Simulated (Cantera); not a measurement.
A perfectly stirred reactor is fed with 5.37 % C2H4, 19.0 % O2, 71.4 % N2, 4.24 % H2, at 101000 Pa; it is adiabatic with a 400 K inlet, and is followed from long to short residence time, starting on the burning branch (τ in s: 0.18, 0.071, 0.028, 0.011, 0.0043, 0.0017, 0.00066, 0.00026, 0.0001, 4e-05, 1.6e-05, 6.1e-06).

Computed with Cantera and GRI-Mech 3.0 (53 species, 325 reactions). GRI-Mech 3.0 was tuned for natural gas; its chemistry of ethylene as a main component is partial and can be far from experiment.

**Question.** Predict: blow-out, bracketed by the residence times tried; x(C2H4) at τ = 0.180 s; x(O2) at τ = 0.180 s; x(O) at τ = 0.180 s; x(CO) at τ = 0.180 s; x(C2H4) at τ = 0.660 ms; x(O2) at τ = 0.660 ms; x(O) at τ = 0.660 ms; x(CO) at τ = 0.660 ms.

**Answer.** 
```json
{
 "blow_out_bracketed_by_the_residence_times_tried": "burning at 40.0 µs, out at 16.0 µs",
 "x(C2H4) at τ = 0.180 s": "3.75e-7",
 "x(O2) at τ = 0.180 s": "0.0139",
 "x(O) at τ = 0.180 s": "0.00101",
 "x(CO) at τ = 0.180 s": "0.0163",
 "x(C2H4) at τ = 0.660 ms": "3.83e-5",
 "x(O2) at τ = 0.660 ms": "0.0274",
 "x(O) at τ = 0.660 ms": "0.00561",
 "x(CO) at τ = 0.660 ms": "0.0351"
}
```
